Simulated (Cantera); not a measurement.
**Gas activation for diamond growth**

An isothermal, constant-pressure homogeneous reactor starts with 1.24 % CH₄, 95.6 % H₂, 2.77 % CO₂, 0.411 % N₂, at 2775 K and 14000 Pa.

Computed with Cantera and GRI-Mech 3.0 (53 species, 325 reactions).

```csv
t (s),x CH₄,x H₂,x CO₂,x H,x O,x CH₂,x O₂
7.00e-6,0.0114,0.952,0.0273,0.00388,4.65e-8,6.93e-6,8.60e-11
2.69e-5,0.00949,0.937,0.0229,0.0142,4.59e-7,6.15e-5,1.68e-9
0.000104,0.00430,0.897,0.00311,0.0385,7.45e-6,0.000196,6.94e-8
0.000399,0.000551,0.878,0.000110,0.0599,1.78e-5,7.35e-5,1.81e-7
0.00154,0.000100,0.859,9.43e-5,0.0846,2.62e-5,2.81e-5,1.92e-7
0.00592,2.10e-10,0.812,8.56e-5,0.134,6.20e-5,1.65e-10,4.04e-7
0.0228,3.31e-11,0.772,8.44e-5,0.175,0.000112,5.01e-11,7.38e-7
0.0877,3.16e-11,0.770,8.43e-5,0.177,0.000115,4.89e-11,7.55e-7
0.337,3.16e-11,0.770,8.44e-5,0.177,0.000115,4.89e-11,7.55e-7
1.30,3.16e-11,0.770,8.44e-5,0.177,0.000115,4.89e-11,7.55e-7
5.00,3.16e-11,0.770,8.44e-5,0.177,0.000115,4.89e-11,7.55e-7
```
x: mole fraction; the columns are a selection and need not sum to one.

Equilibrium at this temperature and pressure: CH₄ 3.34e-11, H₂ 0.770, CO₂ 8.44e-5, H 0.177, O 0.000115, CH₂ 5.13e-11, O₂ 7.55e-7 (gas phase only).
